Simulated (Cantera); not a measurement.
Reactions in the system Cl-Cs-H-O

Standard-state values (1 bar) from the NASA 1993 polynomials, evaluated with Cantera. Values are per mole of reaction as written; species without (g) are pure solids or liquids, kept so even where they would boil at 1 bar.

6 CsOH ⇌ O3(g) + 3 H2O(g) + 6 Cs(g)

| T (K) | ΔH° (kJ) | ΔS° (J/K) | ΔG° (kJ) | log10 K | condensed phases |
|---|---|---|---|---|---|
| 300 | 2375.4 | 1265.8 | 1995.7 | -347.47 | CsOH(s) |
| 1023 | 2164.0 | 892.7 | 1250.8 | -63.87 | CsOH(l) |
| 1073 | 2154.8 | 883.9 | 1206.4 | -58.73 | CsOH(l) |
| 1123 | 2145.7 | 875.6 | 1162.4 | -54.07 | CsOH(l) |
| 1173 | 2136.7 | 867.7 | 1118.8 | -49.82 | CsOH(l) |
| 1223 | 2127.8 | 860.3 | 1075.6 | -45.94 | CsOH(l) |
| 1273 | 2118.9 | 853.2 | 1032.8 | -42.38 | CsOH(l) |
| 1323 | 2110.1 | 846.4 | 990.3 | -39.10 | CsOH(l) |
| 1373 | 2101.5 | 840.0 | 948.2 | -36.07 | CsOH(l) |
| 1423 | 2092.9 | 833.9 | 906.3 | -33.27 | CsOH(l) |
| 1473 | 2084.5 | 828.1 | 864.8 | -30.66 | CsOH(l) |
| 1523 | 2076.2 | 822.5 | 823.5 | -28.24 | CsOH(l) |

2 HCl(g) + 2 Cs(g) ⇌ H2(g) + 2 CsCl

| T (K) | ΔH° (kJ) | ΔS° (J/K) | ΔG° (kJ) | log10 K | condensed phases |
|---|---|---|---|---|---|
| 300 | -854.0 | -391.7 | -736.5 | 128.23 | CsCl(s) |
| 1023 | -777.4 | -288.5 | -482.3 | 24.63 | CsCl(l) |
| 1073 | -773.4 | -284.7 | -468.0 | 22.78 | CsCl(l) |
| 1123 | -769.4 | -281.0 | -453.8 | 21.11 | CsCl(l) |
| 1173 | -765.4 | -277.6 | -439.9 | 19.59 | CsCl(l) |
| 1223 | -761.5 | -274.3 | -426.1 | 18.20 | CsCl(l) |
| 1273 | -757.5 | -271.1 | -412.4 | 16.92 | CsCl(l) |
| 1323 | -753.6 | -268.0 | -399.0 | 15.75 | CsCl(l) |
| 1373 | -749.6 | -265.1 | -385.6 | 14.67 | CsCl(l) |
| 1423 | -745.7 | -262.3 | -372.4 | 13.67 | CsCl(l) |
| 1473 | -741.7 | -259.6 | -359.4 | 12.74 | CsCl(l) |
| 1523 | -737.8 | -257.0 | -346.5 | 11.88 | CsCl(l) |
